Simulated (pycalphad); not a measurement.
**Effect of Mn content in Si-Mn**

Source of the numbers: pycalphad with the COST 507 light-alloy database (1999); pressure 1 atm. These are 1990s assessments: newer ones move some temperatures and phases. Phase fractions are per mole of atoms.

```json
[
 {"alloy": "Si-1.09Mn (wt.%)", "liquidus (°C)": "1411", "first solid": "DIAMOND_A4", "solidus (°C)": "1144", "phases at 597 °C": "DIAMOND_A4 0.98, MN11SI19 0.02"},
 {"alloy": "Si-2.187Mn (wt.%)", "liquidus (°C)": "1408", "first solid": "DIAMOND_A4", "solidus (°C)": "1144", "phases at 597 °C": "DIAMOND_A4 0.97, MN11SI19 0.03"},
 {"alloy": "Si-4.327Mn (wt.%)", "liquidus (°C)": "1403", "first solid": "DIAMOND_A4", "solidus (°C)": "1144", "phases at 597 °C": "DIAMOND_A4 0.94, MN11SI19 0.06"},
 {"alloy": "Si-8.475Mn (wt.%)", "liquidus (°C)": "1391", "first solid": "DIAMOND_A4", "solidus (°C)": "1144", "phases at 597 °C": "DIAMOND_A4 0.88, MN11SI19 0.12"},
 {"alloy": "Si-12.46Mn (wt.%)", "liquidus (°C)": "1378", "first solid": "DIAMOND_A4", "solidus (°C)": "1144", "phases at 597 °C": "DIAMOND_A4 0.82, MN11SI19 0.18"},
 {"alloy": "Si-16.28Mn (wt.%)", "liquidus (°C)": "1365", "first solid": "DIAMOND_A4", "solidus (°C)": "1144", "phases at 597 °C": "DIAMOND_A4 0.75, MN11SI19 0.25"}
]
```

Database names, with the compositions (at.%) that they take in these runs: MN11SI19: Si 63 Mn 37. DIAMOND_A4 is diamond (Si).
